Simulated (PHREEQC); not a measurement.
Part of a PHREEQC output (ion-association model, phreeqc.dat) (species under 1e-09 mol/kgw left out):

```
Initial solution 1.

-----------------------------Solution composition------------------------------

	Elements           Molality       Moles

	Cl                6.400e-02   6.400e-02
	Mg                6.200e-02   6.200e-02
	Na                5.800e-01   5.800e-01
	S(6)              3.520e-01   3.520e-01
	Sr                3.200e-02   3.200e-02

----------------------------Description of solution----------------------------

                                       pH  =   7.037      Charge balance
                                       pe  =   4.000
    Specific Conductance (µS/cm,  25°C)  = 36567
                        Density (g/cm³)  =   1.04374
                               Volume (L)  =   1.00957
                        Activity of water  =   0.984
                 Ionic strength (mol/kgw)  =   7.953e-01
                       Mass of water (kg)  =   1.000e+00
                 Total alkalinity (eq/kg)  =  -3.906e-17
                       Temperature (°C)  =  25.00
                  Electrical balance (eq)  =   5.223e-16
 Percent error, 100*(Cat-|An|)/(Cat+|An|)  =   0.00
                               Iterations  =   8
                                  Total H  = 1.110124e+02
                                  Total O  = 5.691422e+01

----------------------------Distribution of species----------------------------

                                               Log       Log       Log    mole V
   Species          Molality    Activity  Molality  Activity     Gamma  cm³/mol

   OH-             1.817e-07   1.084e-07    -6.741    -6.965    -0.225     -2.43
   H+              1.226e-07   9.192e-08    -6.912    -7.037    -0.125      0.00
   H2O             5.551e+01   9.840e-01     1.744    -0.007     0.000     18.07
Cl            6.400e-02
   Cl-             6.400e-02   3.974e-02    -1.194    -1.401    -0.207     18.85
Mg            6.200e-02
   MgSO4           4.091e-02   4.914e-02    -1.388    -1.309     0.080      5.84
   Mg+2            2.109e-02   6.114e-03    -1.676    -2.214    -0.538    -20.32
   MgOH+           3.408e-07   2.376e-07    -6.467    -6.624    -0.157     (0)
Na            5.800e-01
   Na+             4.891e-01   3.527e-01    -0.311    -0.453    -0.142     -0.43
   NaSO4-          9.092e-02   6.060e-02    -1.041    -1.218    -0.176     21.91
S(6)          3.520e-01
   SO4-2           2.019e-01   3.428e-02    -0.695    -1.465    -0.770     17.76
   NaSO4-          9.092e-02   6.060e-02    -1.041    -1.218    -0.176     21.91
   MgSO4           4.091e-02   4.914e-02    -1.388    -1.309     0.080      5.84
   SrSO4           1.830e-02   2.198e-02    -1.738    -1.658     0.080     24.24
   HSO4-           4.027e-07   3.064e-07    -6.395    -6.514    -0.119     41.02
Sr            3.200e-02
   SrSO4           1.830e-02   2.198e-02    -1.738    -1.658     0.080     24.24
   Sr+2            1.370e-02   3.288e-03    -1.863    -2.483    -0.620    -16.46
   SrOH+           2.761e-09   1.805e-09    -8.559    -8.743    -0.185     (0)

------------------------------Saturation indices-------------------------------

  Phase               SI** log IAP   log K(298 K,   1 atm)

  Celestite         2.71     -3.95   -6.66  SrSO4
  H2(g)           -22.12    -25.22   -3.10  H2
  H2O(g)           -1.51     -0.01    1.50  H2O
  Halite           -3.42     -1.85    1.57  NaCl
  O2(g)           -39.06    -41.95   -2.89  O2

**For a gas, SI = log10(fugacity). Fugacity = pressure * phi / 1 atm.
  For ideal gases, phi = 1.
```

Task: What share of the Na does its main species hold, and what mean charge does dissolved Na carry?

Result: Na+ holds 84 % of the Na; over all its species the charge per Na is 0.69.

This is a speciation only: nothing precipitates in the calculation. Examples of supersaturated solids here: Celestite. Others may be too. The ionic strength is past about 0.7 mol/kgw, beyond the range of this activity model, so the values are rough. Rows of some solids may be left out of the saturation table. The pe isn't typed and stays at its default of 4, so the indices of metals, sulfur and redox gases mean little.
